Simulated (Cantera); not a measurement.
What does this Cantera script print?

```python
import numpy as np
import cantera as ct

gas_names = [...]  # 113 gases of nasa_gas.yaml made of C, F, H, Si
cond_names = """
    C(gr) C6H6(L) C7H8(L) C8H18(L),n-octa Si(cr) Si(L) SiC(b)
""".split()


# ... load() reads the species with a 1 bar reference pressure and builds the phases ...
atoms = {
    'c-C4F8': {'C': 4, 'F': 8},
    'Si': {'Si': 1},
    'H2': {'H': 2},
}
top_T = {'C(gr)': 4500, 'SiC(b)': 3050}  # K; cautious upper limits of use, not melting points


# ... equilibrate(T, P, feed) seeds the gas with the atoms and calls Mixture.equilibrate('TP', solver="vcs", rtol=1e-11, max_steps=5000) ...
results = []
T = 3148.15  # K
P = 20  # Pa
for m in [0.03, 0.046, 0.07, 0.11, 0.17, 0.25, 0.39, 0.6, 0.92, 1.4]:
    feed = {'c-C4F8': 1, 'Si': m, 'H2': 1.7}  # mol
    mix = equilibrate(T, P, feed)
    results.append((T, P, feed, dict(zip(mix.species_names, mix.species_moles))))
    x = sorted(zip(gas.X, gas.species_names), reverse=True)
    print(f"T = {T:g} K  P = {P:g} Pa  n(Si) = {m:g} mol  gas = {mix.phase_moles(0):.4g} mol")
    print("   x: " + "  ".join(f"{s} {v:.3e}" for v, s in x if v > 0.001))
    print("   condensed (mol): " + ("  ".join(f"{mix.phase(i).name} {mix.phase_moles(i):.4g}"
          for i in range(1, mix.n_phases) if mix.phase_moles(i) > 1e-12) or "none"))
```

It prints:

```
T = 3148.15 K  P = 20 Pa  n(Si) = 0.03 mol  gas = 13.57 mol
   x: F 5.300e-01  H 2.046e-01  C 1.560e-01  HF 4.567e-02  C3 2.909e-02  C2 1.893e-02  CF 1.320e-02  Si 1.635e-03
   condensed (mol): none
T = 3148.15 K  P = 20 Pa  n(Si) = 0.046 mol  gas = 13.58 mol
   x: F 5.293e-01  H 2.044e-01  C 1.559e-01  HF 4.558e-02  C3 2.905e-02  C2 1.891e-02  CF 1.317e-02  Si 2.506e-03
   condensed (mol): none
T = 3148.15 K  P = 20 Pa  n(Si) = 0.07 mol  gas = 13.6 mol
   x: F 5.281e-01  H 2.042e-01  C 1.557e-01  HF 4.544e-02  C3 2.897e-02  C2 1.888e-02  CF 1.313e-02  Si 3.812e-03
   condensed (mol): none
T = 3148.15 K  P = 20 Pa  n(Si) = 0.11 mol  gas = 13.63 mol
   x: F 5.262e-01  H 2.039e-01  C 1.555e-01  HF 4.521e-02  C3 2.885e-02  C2 1.883e-02  CF 1.306e-02  Si 5.985e-03  SiF 1.216e-03
   condensed (mol): none
T = 3148.15 K  P = 20 Pa  n(Si) = 0.17 mol  gas = 13.67 mol
   x: F 5.233e-01  H 2.035e-01  C 1.552e-01  HF 4.486e-02  C3 2.867e-02  C2 1.875e-02  CF 1.297e-02  Si 9.237e-03  SiF 1.867e-03  SiF2 1.021e-03
   condensed (mol): none
T = 3148.15 K  P = 20 Pa  n(Si) = 0.25 mol  gas = 13.73 mol
   x: F 5.196e-01  H 2.029e-01  C 1.548e-01  HF 4.440e-02  C3 2.842e-02  C2 1.864e-02  Si 1.356e-02  CF 1.284e-02  SiF 2.720e-03  SiF2 1.477e-03
   condensed (mol): none
T = 3148.15 K  P = 20 Pa  n(Si) = 0.39 mol  gas = 13.83 mol
   x: F 5.131e-01  H 2.018e-01  C 1.540e-01  HF 4.361e-02  C3 2.800e-02  Si 2.108e-02  C2 1.846e-02  CF 1.261e-02  SiF 4.176e-03  SiF2 2.240e-03
   condensed (mol): none
T = 3148.15 K  P = 20 Pa  n(Si) = 0.6 mol  gas = 14 mol
   x: F 5.036e-01  H 2.001e-01  C 1.528e-01  HF 4.245e-02  Si 3.225e-02  C3 2.738e-02  C2 1.818e-02  CF 1.229e-02  SiF 6.272e-03  SiF2 3.302e-03
   condensed (mol): none
T = 3148.15 K  P = 20 Pa  n(Si) = 0.92 mol  gas = 14.24 mol
   x: F 4.897e-01  H 1.976e-01  C 1.511e-01  Si 4.903e-02  HF 4.076e-02  C3 2.644e-02  C2 1.777e-02  CF 1.181e-02  SiF 9.271e-03  SiF2 4.746e-03  SiC2 1.314e-03
   condensed (mol): none
T = 3148.15 K  P = 20 Pa  n(Si) = 1.4 mol  gas = 14.63 mol
   x: F 4.701e-01  H 1.937e-01  C 1.485e-01  Si 7.357e-02  HF 3.836e-02  C3 2.509e-02  C2 1.716e-02  SiF 1.335e-02  CF 1.114e-02  SiF2 6.564e-03  SiC2 1.904e-03
   condensed (mol): none
```

Equilibrium computed with Cantera from the NASA thermochemical tables; the gas is ideal and each condensed phase is pure. The feed counts by its element totals alone. The tables' values for SiF, SiF2, SiF3 are old estimates; treat these amounts as uncertain.
